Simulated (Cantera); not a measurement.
A perfectly stirred reactor is fed with 0.822 % C2H6, 3.54 % O2, 95.6 % N2, at 0.850 bar; it is held at 1573 K, and followed from long to short residence time.

Computed with Cantera and GRI-Mech 3.0 (53 species, 325 reactions). The temperature is held fixed by assumption; the heat of reaction is taken as removed at once.

x: mole fraction; the columns are a selection and need not sum to one.

```json
[
 {"τ (s)": "1.9", "x C2H6": "1.87e-7", "x O2": "0.00660", "x HO2": "2.06e-7", "x NO": "1.04e-5", "x CH3": "5.51e-8", "x H": "8.58e-6"},
 {"τ (s)": "0.88", "x C2H6": "3.07e-7", "x O2": "0.00663", "x HO2": "3.10e-7", "x NO": "1.04e-5", "x CH3": "9.05e-8", "x H": "1.74e-5"},
 {"τ (s)": "0.42", "x C2H6": "…", "x O2": "0.00668", "x HO2": "…", "x NO": "1.05e-5", "x CH3": "…", "x H": "…"},
 {"τ (s)": "0.20", "x C2H6": "7.62e-7", "x O2": "0.00676", "x HO2": "6.04e-7", "x NO": "1.10e-5", "x CH3": "2.64e-7", "x H": "6.47e-5"},
 {"τ (s)": "0.093", "x C2H6": "1.20e-6", "x O2": "0.00690", "x HO2": "7.94e-7", "x NO": "1.23e-5", "x CH3": "4.77e-7", "x H": "0.000122"},
 {"τ (s)": "0.044", "x C2H6": "1.85e-6", "x O2": "0.00709", "x HO2": "9.93e-7", "x NO": "1.39e-5", "x CH3": "8.54e-7", "x H": "0.000219"},
 {"τ (s)": "0.021", "x C2H6": "2.86e-6", "x O2": "0.00737", "x HO2": "1.20e-6", "x NO": "1.51e-5", "x CH3": "1.51e-6", "x H": "0.000372"},
 {"τ (s)": "0.0099", "x C2H6": "4.49e-6", "x O2": "0.00776", "x HO2": "1.43e-6", "x NO": "1.55e-5", "x CH3": "2.66e-6", "x H": "0.000603"},
 {"τ (s)": "0.0047", "x C2H6": "7.19e-6", "x O2": "0.00829", "x HO2": "1.69e-6", "x NO": "1.47e-5", "x CH3": "4.67e-6", "x H": "0.000912"},
 {"τ (s)": "0.0022", "x C2H6": "…", "x O2": "…", "x HO2": "…", "x NO": "…", "x CH3": "…", "x H": "…"}
]
```

**Question.** What belongs in the gaps?

**Answer.** 
- 0.42, x C2H6: 4.87e-7
- 0.42, x HO2: 4.43e-7
- 0.42, x CH3: 1.52e-7
- 0.42, x H: 3.39e-5
- 0.0022, x C2H6: 1.22e-5
- 0.0022, x O2: 0.00902
- 0.0022, x HO2: 2.05e-6
- 0.0022, x NO: 1.30e-5
- 0.0022, x CH3: 8.48e-6
- 0.0022, x H: 0.00127
